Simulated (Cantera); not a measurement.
What does this Cantera script print?

```python
import numpy as np
import cantera as ct

gas = ct.Solution("gri30.yaml")


def delay(T, t_max=10):
    gas.TPX = T, 580000, {'C2H4': 1, 'O2': 2.31, 'N2': 12.2}
    reactor = ct.IdealGasReactor(gas, clone=False)
    net = ct.ReactorNet([reactor])
    net.rtol, net.atol = 1e-8, 1e-16
    while net.time < t_max:
        t_old, T_old = net.time, reactor.T
        net.step()
        if reactor.T > T + 400:  # ignition: a rise of 400 K
            return t_old + (T + 400 - T_old) / (reactor.T - T_old) * (net.time - t_old)
    return np.nan


taus = []
for T in [1250, 1350, 1450, 1550, 1650, 1750, 1850, 1950, 2050]:
    taus.append(delay(T))
    print(f"T0 = {T:6g} K   tau = {taus[-1]:.4e} s")
```

Output:

```
T0 =   1250 K   tau = 2.6826e-04 s
T0 =   1350 K   tau = 3.3918e-05 s
T0 =   1450 K   tau = 1.1268e-05 s
T0 =   1550 K   tau = 6.0814e-06 s
T0 =   1650 K   tau = 3.9462e-06 s
T0 =   1750 K   tau = 2.8130e-06 s
T0 =   1850 K   tau = 2.1193e-06 s
T0 =   1950 K   tau = 1.6536e-06 s
T0 =   2050 K   tau = 1.3206e-06 s
```

Computed with Cantera and GRI-Mech 3.0 (53 species, 325 reactions). GRI-Mech 3.0 was tuned for natural gas; its chemistry of ethylene as a main component is partial and can be far from experiment.
